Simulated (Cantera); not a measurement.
A perfectly stirred reactor is fed with CH₄ : O₂ : N₂ = 1 : 3.7 : 13.9 (molar parts), equivalence ratio 0.54, at 2.90 bar; it is adiabatic with a 450 K inlet, and is followed from long to short residence time, starting on the burning branch (τ in s: 0.11, 0.049, 0.022, 0.01, 0.0047, 0.0022, 0.00099, 0.00046, 0.00021, 9.6e-05, 4.4e-05).

Detailed kinetics in Cantera: GRI-Mech 3.0 (53 species, 325 reactions).

Q: What does this change do: pressure from 2.90 bar to 2.10 bar?

A: 
```json
[
 {"quantity": "blow-out, bracketed by the residence times tried", "before": "burning at 0.460 ms, out at 0.210 ms", "after": "burning at 0.460 ms, out at 0.210 ms"},
 {"quantity": "x(CH₄) at τ = 0.110 s", "before": "1.09e-5", "after": "1.18e-5"},
 {"quantity": "x(O₂) at τ = 0.110 s", "before": "0.0914", "after": "0.0914"},
 {"quantity": "x(O) at τ = 0.110 s", "before": "2.68e-5", "after": "4.06e-5"},
 {"quantity": "x(H₂O₂) at τ = 0.110 s", "before": "8.68e-8", "after": "8.69e-8"},
 {"quantity": "x(CH₂O) at τ = 0.110 s", "before": "9.83e-7", "after": "1.07e-6"},
 {"quantity": "x(CH₄) at τ = 2.20 ms", "before": "0.000154", "after": "0.000159"},
 {"quantity": "x(O₂) at τ = 2.20 ms", "before": "0.0925", "after": "0.0925"},
 {"quantity": "x(O) at τ = 2.20 ms", "before": "0.000272", "after": "0.000426"},
 {"quantity": "x(H₂O₂) at τ = 2.20 ms", "before": "4.79e-7", "after": "4.73e-7"},
 {"quantity": "x(CH₂O) at τ = 2.20 ms", "before": "1.64e-5", "after": "1.73e-5"}
]
```

Q: What does this change do: inlet temperature 450 to 700 K?

A: 
```json
[
 {"quantity": "blow-out, bracketed by the residence times tried", "before": "burning at 0.460 ms, out at 0.210 ms", "after": "burning at 96.0 µs, out at 44.0 µs"},
 {"quantity": "x(CH₄) at τ = 0.110 s", "before": "1.09e-5", "after": "4.36e-6"},
 {"quantity": "x(O₂) at τ = 0.110 s", "before": "0.0914", "after": "0.0912"},
 {"quantity": "x(O) at τ = 0.110 s", "before": "2.68e-5", "after": "6.47e-5"},
 {"quantity": "x(H₂O₂) at τ = 0.110 s", "before": "8.68e-8", "after": "8.14e-8"},
 {"quantity": "x(CH₂O) at τ = 0.110 s", "before": "9.83e-7", "after": "4.71e-7"},
 {"quantity": "x(CH₄) at τ = 2.20 ms", "before": "0.000154", "after": "6.87e-5"},
 {"quantity": "x(O₂) at τ = 2.20 ms", "before": "0.0925", "after": "0.0916"},
 {"quantity": "x(O) at τ = 2.20 ms", "before": "0.000272", "after": "0.000467"},
 {"quantity": "x(H₂O₂) at τ = 2.20 ms", "before": "4.79e-7", "after": "2.86e-7"},
 {"quantity": "x(CH₂O) at τ = 2.20 ms", "before": "1.64e-5", "after": "8.85e-6"}
]
```
